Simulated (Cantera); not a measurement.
An isothermal, constant-pressure homogeneous reactor starts with 0.237 % C2H6, 0.890 % O2, 98.9 % N2, at 1200 K and 1.01 bar.

Cantera simulation using GRI-Mech 3.0 (53 species, 325 reactions); the numbers are that mechanism's predictions, not measurements.

x: mole fraction; the columns are a selection and need not sum to one.

```json
[
 {"t (s)": "4.00e-6", "x C2H6": "0.00237", "x O2": "0.00890", "x CO2": "<1e-12", "x N2O": "<1e-12", "x CH2O": "1.83e-12", "x H2": "2.60e-12", "x CH2": "<1e-12"},
 {"t (s)": "1.43e-5", "x C2H6": "0.00237", "x O2": "0.00890", "x CO2": "<1e-12", "x N2O": "<1e-12", "x CH2O": "2.41e-11", "x H2": "4.60e-11", "x CH2": "<1e-12"},
 {"t (s)": "5.14e-5", "x C2H6": "0.00237", "x O2": "0.00890", "x CO2": "<1e-12", "x N2O": "<1e-12", "x CH2O": "3.11e-10", "x H2": "1.62e-9", "x CH2": "<1e-12"},
 {"t (s)": "0.000184", "x C2H6": "0.00237", "x O2": "0.00890", "x CO2": "1.27e-11", "x N2O": "<1e-12", "x CH2O": "4.21e-9", "x H2": "8.11e-8", "x CH2": "<1e-12"},
 {"t (s)": "0.000659", "x C2H6": "0.00236", "x O2": "0.00890", "x CO2": "3.39e-9", "x N2O": "6.33e-12", "x CH2O": "2.45e-7", "x H2": "6.91e-6", "x CH2": "9.19e-11"},
 {"t (s)": "0.00236", "x C2H6": "0.00144", "x O2": "0.00856", "x CO2": "5.45e-6", "x N2O": "5.01e-10", "x CH2O": "6.63e-5", "x H2": "0.000567", "x CH2": "2.66e-8"},
 {"t (s)": "0.00847", "x C2H6": "(withheld)", "x O2": "(withheld)", "x CO2": "(withheld)", "x N2O": "(withheld)", "x CH2O": "(withheld)", "x H2": "(withheld)", "x CH2": "(withheld)"},
 {"t (s)": "0.0303", "x C2H6": "<1e-12", "x O2": "(withheld)", "x CO2": "0.00440", "x N2O": "(withheld)", "x CH2O": "<1e-12", "x H2": "(withheld)", "x CH2": "<1e-12"},
 {"t (s)": "0.109", "x C2H6": "<1e-12", "x O2": "0.000611", "x CO2": "0.00471", "x N2O": "1.53e-7", "x CH2O": "<1e-12", "x H2": "1.11e-5", "x CH2": "<1e-12"},
 {"t (s)": "0.389", "x C2H6": "<1e-12", "x O2": "0.000593", "x CO2": "0.00474", "x N2O": "1.72e-7", "x CH2O": "<1e-12", "x H2": "1.07e-6", "x CH2": "<1e-12"},
 {"t (s)": "1.40", "x C2H6": "<1e-12", "x O2": "0.000592", "x CO2": "0.00474", "x N2O": "1.40e-7", "x CH2O": "<1e-12", "x H2": "1.11e-7", "x CH2": "<1e-12"},
 {"t (s)": "5.00", "x C2H6": "<1e-12", "x O2": "0.000592", "x CO2": "0.00474", "x N2O": "5.19e-8", "x CH2O": "<1e-12", "x H2": "2.04e-8", "x CH2": "<1e-12"}
]
```

Task: What belongs in the gaps?

Result: 
- 0.00847, x C2H6: 1.18e-7
- 0.00847, x O2: 0.00345
- 0.00847, x CO2: 0.000742
- 0.00847, x N2O: 1.89e-8
- 0.00847, x CH2O: 3.90e-6
- 0.00847, x H2: 0.00133
- 0.00847, x CH2: 1.10e-7
- 0.0303, x O2: 0.000797
- 0.0303, x N2O: 1.18e-7
- 0.0303, x H2: 8.38e-5
